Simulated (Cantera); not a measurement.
Predominance diagram of Fe at 1100 K against the partial pressures of O2 and S2 (log10, bar). Source: NASA polynomial tables (part measured, part estimated), evaluated in Cantera. Candidates: Fe(α), FeO(s), FeS(s), Fe2O3(s), Fe2(SO4)3(s), Fe3O4(s). Only these pure phases compete in this equilibrium. FeO, FeS: taken at fixed stoichiometry.

Which phase is stable at these pairs, and which metal-bearing vapour leads over it? (-27.2, -5); (-25, -2); (-12, -6); (-18.5, -9); (-27.2, -12); (-35.8, -13); (-25, -6)


```tsv
log p(O2)	log p(S2)	phase	chief vapour	log p (bar)
-27.2	-5	FeS(s)	Fe	-13.7
-25	-2	FeS(s)	Fe	-15.2
-12	-6	Fe3O4(s)	Fe	-16.0
-18.5	-9	FeO(s)	Fe	-12.2
-27.2	-12	Fe(α)	Fe	-11.9
-35.8	-13	Fe(α)	Fe	-11.9
-25	-6	FeS(s)	Fe	-13.2
```
